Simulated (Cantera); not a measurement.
What does this Cantera script print?

```python
import numpy as np
import cantera as ct

gas_names = """
    O2 N2
""".split()
cond_names = """
    V(cr) VN(s) VO(s) V2O3(s) V2O4(II) V2O5(L)
""".split()


# ... load() reads the species with a 1 bar reference pressure and builds the phases ...
species = {s.name: s for s in load("nasa_gas.yaml", gas_names) + load("nasa_condensed.yaml", cond_names)}
T = 975
g = {n: (s.thermo.h(T) - T * s.thermo.s(T)) / (ct.gas_constant * T * np.log(10)) for n, s in species.items()}
valid = cond_names  # the entries whose range holds T


def stable(la, lb):
    # potentials (over RT ln 10) of the two non-metals from log10 p(O2) and log10 p(N2) in bar
    mu = {}
    mu["O"] = (g["O2"] + la) / 2
    mu["N"] = (g["N2"] + lb) / 2
    cost = {}
    for n in valid:
        c = species[n].composition
        cost[n] = (g[n] - sum(c.get(e, 0) * m for e, m in mu.items())) / c["V"]
    return min(cost, key=cost.get)


results = []
for lb in [1, -0.4, -1.8, -3.2, -4.7, -6.1, -7.5, -8.9, -10.3, -11.8, -13.2, -14.6, -16]:
    row = [stable(la, lb) for la in [-27, -24.9, -22.8, -20.8, -18.7, -16.6, -14.5, -12.5, -10.4, -8.3, -6.2, -4.2, -2.1, 0]]
    results.append(row)
    print(f"{lb:6.1f}  " + " ".join(f"{valid.index(n):x}" for n in row))
print("key: " + ", ".join(f"{i:x} {n}" for i, n in enumerate(valid)))
```

Result:

```
   1.0  1 1 3 3 3 3 3 4 4 4 4 4 5 5
  -0.4  1 3 3 3 3 3 3 4 4 4 4 4 5 5
  -1.8  1 3 3 3 3 3 3 4 4 4 4 4 5 5
  -3.2  3 3 3 3 3 3 3 4 4 4 4 4 5 5
  -4.7  3 3 3 3 3 3 3 4 4 4 4 4 5 5
  -6.1  3 3 3 3 3 3 3 4 4 4 4 4 5 5
  -7.5  3 3 3 3 3 3 3 4 4 4 4 4 5 5
  -8.9  3 3 3 3 3 3 3 4 4 4 4 4 5 5
 -10.3  3 3 3 3 3 3 3 4 4 4 4 4 5 5
 -11.8  3 3 3 3 3 3 3 4 4 4 4 4 5 5
 -13.2  3 3 3 3 3 3 3 4 4 4 4 4 5 5
 -14.6  3 3 3 3 3 3 3 4 4 4 4 4 5 5
 -16.0  3 3 3 3 3 3 3 4 4 4 4 4 5 5
key: 0 V(cr), 1 VN(s), 2 VO(s), 3 V2O3(s), 4 V2O4(II), 5 V2O5(L)
```

Standard-state values (1 bar) from the NASA 1993 polynomials, evaluated with Cantera. VN, VO: taken at fixed stoichiometry. Not in the tables: V3O5 to V6O13, V2N.
